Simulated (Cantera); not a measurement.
A perfectly stirred reactor is fed with 4.70 % C₂H₆, 20.1 % O₂, 75.2 % N₂, equivalence ratio 0.82, at 9.28 atm; it is adiabatic with a 525 K inlet, and is followed from long to short residence time, starting on the burning branch (τ in s: 0.25, 0.077, 0.024, 0.0075, 0.0023, 0.00072, 0.00022, 7e-05, 2.2e-05, 6.8e-06).

Cantera simulation using GRI-Mech 3.0 (53 species, 325 reactions); the numbers are that mechanism's predictions, not measurements.

x: mole fraction; the columns are a selection and need not sum to one.

```json
[
 {"τ (s)": "0.25", "T (K)": "2233", "x C₂H₆": "1.89e-8", "x O₂": "0.0334", "x CH₂": "3.42e-9", "x CH₂O": "2.58e-8", "x H": "4.17e-5"},
 {"τ (s)": "0.077", "T (K)": "2235", "x C₂H₆": "6.03e-8", "x O₂": "0.0341", "x CH₂": "1.10e-8", "x CH₂O": "8.25e-8", "x H": "4.36e-5"},
 {"τ (s)": "0.024", "T (K)": "2236", "x C₂H₆": "1.89e-7", "x O₂": "0.0347", "x CH₂": "3.49e-8", "x CH₂O": "2.55e-7", "x H": "4.81e-5"},
 {"τ (s)": "0.0075", "T (K)": "2234", "x C₂H₆": "(withheld)", "x O₂": "0.0353", "x CH₂": "(withheld)", "x CH₂O": "(withheld)", "x H": "(withheld)"},
 {"τ (s)": "0.0023", "T (K)": "2225", "x C₂H₆": "1.76e-6", "x O₂": "0.0359", "x CH₂": "3.08e-7", "x CH₂O": "1.98e-6", "x H": "9.95e-5"},
 {"τ (s)": "0.00072", "T (K)": "2204", "x C₂H₆": "4.94e-6", "x O₂": "0.0369", "x CH₂": "7.99e-7", "x CH₂O": "4.61e-6", "x H": "0.000209"},
 {"τ (s)": "0.00022", "T (K)": "2163", "x C₂H₆": "1.36e-5", "x O₂": "0.0389", "x CH₂": "1.99e-6", "x CH₂O": "1.09e-5", "x H": "0.000487"},
 {"τ (s)": "7.0e-5", "T (K)": "2097", "x C₂H₆": "3.73e-5", "x O₂": "0.0425", "x CH₂": "4.69e-6", "x CH₂O": "2.80e-5", "x H": "0.00101"},
 {"τ (s)": "2.2e-5", "T (K)": "1980", "x C₂H₆": "(withheld)", "x O₂": "(withheld)", "x CH₂": "(withheld)", "x CH₂O": "(withheld)", "x H": "(withheld)"},
 {"τ (s)": "6.8e-6", "T (K)": "525", "x C₂H₆": "0.0470", "x O₂": "0.201", "x CH₂": "<1e-12", "x CH₂O": "<1e-12", "x H": "<1e-12"}
]
```

Question: Complete the blanks.

Answer: 
- 0.0075, x C₂H₆: 5.81e-7
- 0.0075, x CH₂: 1.06e-7
- 0.0075, x CH₂O: 7.45e-7
- 0.0075, x H: 6.07e-5
- 2.2e-5, x C₂H₆: 0.000131
- 2.2e-5, x O₂: 0.0506
- 2.2e-5, x CH₂: 1.16e-5
- 2.2e-5, x CH₂O: 9.17e-5
- 2.2e-5, x H: 0.00162
